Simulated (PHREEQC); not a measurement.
0.2 mol of Malachite (Cu2(OH)2CO3) is brought to equilibrium with 1 kg of water holding 52 mmol/kgw KCl, with rising amounts of NaH2PO4, at 20 °C. Oxygen alone is held at its pressure in air (log pO2 = -0.68). CO2 from the air is kept out. Only these solids could form: Malachite, Cu(OH)2, Atacamite, Cu3(PO4)2:3H2O, Halite, Nahcolite, Natron.

The numbers come from PHREEQC with the ion-association model, wateq4f.dat.

Predict dissolved Cu (mol/kgw), dissolved C (mol/kgw), Cu3(PO4)2:3H2O (mol), Cu+2 (mol/kgw) at NaH2PO4 added (mol) = 0.00208, 0.0167, 0.0208, 0.0229, 0.025.


| NaH2PO4 added (mol) | dissolved Cu (mol/kgw) | dissolved C (mol/kgw) | Cu3(PO4)2:3H2O (mol) | Cu+2 (mol/kgw) |
|---|---|---|---|---|
| 0.00208 | 1.57e-5 | 0.000557 | 0.000298 | 1.17e-5 |
| 0.0167 | 8.18e-6 | 0.00504 | 0.00336 | 2.66e-6 |
| 0.0208 | 8.32e-6 | 0.00641 | 0.00427 | 2.33e-6 |
| 0.0229 | 8.42e-6 | 0.00712 | 0.00475 | 2.20e-6 |
| 0.025 | 8.54e-6 | 0.00784 | 0.00522 | 2.09e-6 |

Complexes and solids missing from the database can't appear. H3PO4, which wateq4f.dat lacks, is added to it with the constant of phreeqc.dat. The database has no phosphate complexes of Cu. The database's constant for dissolved Cu(OH)2 is higher than later reviews accept.
